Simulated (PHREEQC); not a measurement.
Part of a PHREEQC output (ion-association model, phreeqc.dat) (species under 1e-09 mol/kgw left out):

```
Initial solution 1.

-----------------------------Solution composition------------------------------

	Elements           Molality       Moles

	Cl                6.711e-02   6.711e-02
	Cu(2)             5.300e-05   5.300e-05
	Mn(2)             2.400e-01   2.400e-01
	Na                6.700e-02   6.700e-02
	S(6)              2.820e-01   2.820e-01

----------------------------Description of solution----------------------------

                                       pH  =   1.697      Charge balance
                                       pe  =   4.000
    Specific Conductance (µS/cm,  25°C)  = 28942
                        Density (g/cm³)  =   1.03526
                               Volume (L)  =   1.00872
                        Activity of water  =   0.990
                 Ionic strength (mol/kgw)  =   5.951e-01
                       Mass of water (kg)  =   1.000e+00
                 Total alkalinity (eq/kg)  =  -8.400e-02
                       Temperature (°C)  =  25.00
                  Electrical balance (eq)  =   1.745e-10
 Percent error, 100*(Cat-|An|)/(Cat+|An|)  =   0.00
                               Iterations  =   9
                                  Total H  = 1.110964e+02
                                  Total O  = 5.663422e+01

----------------------------Distribution of species----------------------------

                                               Log       Log       Log    mole V
   Species          Molality    Activity  Molality  Activity     Gamma  cm³/mol

   H+              2.646e-02   2.008e-02    -1.577    -1.697    -0.120      0.00
   H2O             5.551e+01   9.904e-01     1.744    -0.004     0.000     18.07
Cl            6.711e-02
   Cl-             5.984e-02   3.821e-02    -1.223    -1.418    -0.195     18.75
   MnCl+           7.119e-03   4.774e-03    -2.148    -2.321    -0.174     -2.80
   MnCl2           6.943e-05   7.963e-05    -4.158    -4.099     0.060     85.89
   MnCl3-          1.250e-06   8.381e-07    -5.903    -6.077    -0.174     45.55
   CuCl+           1.035e-06   6.603e-07    -5.985    -6.180    -0.195      1.77
   CuCl2           1.181e-08   1.355e-08    -7.928    -7.868     0.060     31.02
Cu(2)         5.300e-05
   Cu+2            2.704e-05   6.420e-06    -4.568    -5.192    -0.624    -25.37
   CuSO4           2.492e-05   2.857e-05    -4.604    -4.544     0.060     13.09
   CuCl+           1.035e-06   6.603e-07    -5.985    -6.180    -0.195      1.77
   CuCl2           1.181e-08   1.355e-08    -7.928    -7.868     0.060     31.02
Mn(2)         2.400e-01
   Mn+2            1.292e-01   3.067e-02    -0.889    -1.513    -0.624    -16.49
   MnSO4           1.037e-01   1.189e-01    -0.984    -0.925     0.060     22.54
   MnCl+           7.119e-03   4.774e-03    -2.148    -2.321    -0.174     -2.80
   MnCl2           6.943e-05   7.963e-05    -4.158    -4.099     0.060     85.89
   MnCl3-          1.250e-06   8.381e-07    -5.903    -6.077    -0.174     45.55
Na            6.700e-02
   Na+             6.010e-02   4.308e-02    -1.221    -1.366    -0.145     -0.56
   NaSO4-          6.899e-03   4.706e-03    -2.161    -2.327    -0.166     20.71
S(6)          2.820e-01
   SO4-2           1.139e-01   2.180e-02    -0.944    -1.662    -0.718     17.30
   MnSO4           1.037e-01   1.189e-01    -0.984    -0.925     0.060     22.54
   HSO4-           5.754e-02   4.255e-02    -1.240    -1.371    -0.131     40.92
   NaSO4-          6.899e-03   4.706e-03    -2.161    -2.327    -0.166     20.71
   CuSO4           2.492e-05   2.857e-05    -4.604    -4.544     0.060     13.09

------------------------------Saturation indices-------------------------------

  Phase               SI** log IAP   log K(298 K,   1 atm)

  H2(g)           -11.44    -14.54   -3.10  H2
  H2O(g)           -1.51     -0.00    1.50  H2O
  Halite           -4.35     -2.78    1.57  NaCl
  Hausmannite     -44.01     17.02   61.03  Mn3O4
  Manganite       -17.77      7.57   25.34  MnOOH
  O2(g)           -60.41    -63.30   -2.89  O2
  Pyrochroite     -13.33      1.87   15.20  Mn(OH)2
  Pyrolusite      -28.12     13.26   41.38  MnO2:H2O

**For a gas, SI = log10(fugacity). Fugacity = pressure * phi / 1 atm.
  For ideal gases, phi = 1.
```

Task: What share of the S does its main species hold, and what mean charge does dissolved S carry?

Result: SO4-2 holds 40 % of the S; over all its species the charge per S is -1.04.

Precipitation was switched off in this run. Complexes and solids missing from the database can't appear. Rows of some solids may be left out of the saturation table. The pe isn't typed and stays at its default of 4, so the indices of metals, sulfur and redox gases mean little.
